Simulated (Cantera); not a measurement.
Feed: 1 mol Ti(OiPr)4, 0.29 mol N2, at 0.00133 bar.

Cantera equilibrium calculation (NASA polynomials, part measured and part estimated; ideal gas, pure solids and liquids). Candidate condensed phases: C, C6H6, C7H8, C8H18, H2O, Ti, TiC, TiN, TiO, TiO2, Ti2O3, Ti3O5, Ti4O7; 139 gas species. The feed counts by its element totals alone. TiC: taken at fixed stoichiometry. Rates play no part.

### Question
At 1700 °C, list the 7 most abundant gas species with their mole fractions, and the condensed phases.

### Answer
H2 0.736, CO 0.215, H 0.0317, N2 0.0149, HCN 0.00139, C2H2 (acetylene) 0.000472, HNC 7.49e-5. Condensed: C(graphite) + TiC(s).
